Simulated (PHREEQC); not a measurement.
Part of a PHREEQC output (ion-association model, wateq4f.dat) (species under 1e-09 mol/kgw left out):

```
Initial solution 1.

-----------------------------Solution composition------------------------------

	Elements           Molality       Moles

	B                 2.160e-04   2.160e-04
	C(4)              5.400e-04   5.400e-04
	Na                6.480e-04   6.480e-04

----------------------------Description of solution----------------------------

                                       pH  =   8.959      Charge balance
                                       pe  =   4.000
                        Activity of water  =   1.000
                 Ionic strength (mol/kgw)  =   6.715e-04
                       Mass of water (kg)  =   1.000e+00
                 Total alkalinity (eq/kg)  =   6.480e-04
                       Total CO2 (mol/kg)  =   5.400e-04
                       Temperature (°C)  =  25.00
                  Electrical balance (eq)  =  -1.272e-14
 Percent error, 100*(Cat-|An|)/(Cat+|An|)  =  -0.00
                               Iterations  =   7
                                  Total H  = 1.110135e+02
                                  Total O  = 5.550849e+01

----------------------------Distribution of species----------------------------

                                               Log       Log       Log    mole V
   Species          Molality    Activity  Molality  Activity     Gamma  cm³/mol

   OH-             9.376e-06   9.103e-06    -5.028    -5.041    -0.013     (0)
   H+              1.131e-09   1.100e-09    -8.946    -8.959    -0.012      0.00
   H2O             5.551e+01   1.000e+00     1.744    -0.000     0.000     18.07
B             2.160e-04
   H3BO3           1.403e-04   1.404e-04    -3.853    -3.853     0.000     (0)
   H2BO3-          7.567e-05   7.344e-05    -4.121    -4.134    -0.013     (0)
C(4)          5.400e-04
   HCO3-           5.144e-04   4.996e-04    -3.289    -3.301    -0.013     (0)
   CO3-2           2.394e-05   2.131e-05    -4.621    -4.671    -0.051     (0)
   CO2             1.235e-06   1.235e-06    -5.908    -5.908     0.000     (0)
   NaCO3-          2.569e-07   2.495e-07    -6.590    -6.603    -0.013     (0)
   NaHCO3          1.767e-07   1.767e-07    -6.753    -6.753     0.000     (0)
Na            6.480e-04
   Na+             6.476e-04   6.289e-04    -3.189    -3.201    -0.013     (0)
   NaCO3-          2.569e-07   2.495e-07    -6.590    -6.603    -0.013     (0)
   NaHCO3          1.767e-07   1.767e-07    -6.753    -6.753     0.000     (0)

------------------------------Saturation indices-------------------------------

  Phase               SI** log IAP   log K(298 K,   1 atm)

  CO2(g)           -4.44     -5.91   -1.47  CO2
  H2(g)           -25.92    -29.07   -3.15  H2
  H2O(g)           -1.51     -0.00    1.51  H2O
  Nahcolite        -5.95     -6.50   -0.55  NaHCO3
  Natron           -9.76    -11.07   -1.31  Na2CO3:10H2O
  O2(g)           -31.35    -34.25   -2.89  O2
  Thermonatrite   -11.20    -11.07    0.12  Na2CO3:H2O
  Trona           -16.78    -17.58   -0.80  NaHCO3:Na2CO3:2H2O

**For a gas, SI = log10(fugacity). Fugacity = pressure * phi / 1 atm.
  For ideal gases, phi = 1.
```

Question: What share of the B does its main species hold, and what mean charge does dissolved B carry?

Answer: H3BO3 holds 65 % of the B; over all its species the charge per B is -0.35.

No solid was allowed to form. Complexes and solids missing from the database can't appear. Rows of some solids may be left out of the saturation table. The pe isn't typed and stays at its default of 4, so the indices of metals, sulfur and redox gases mean little.
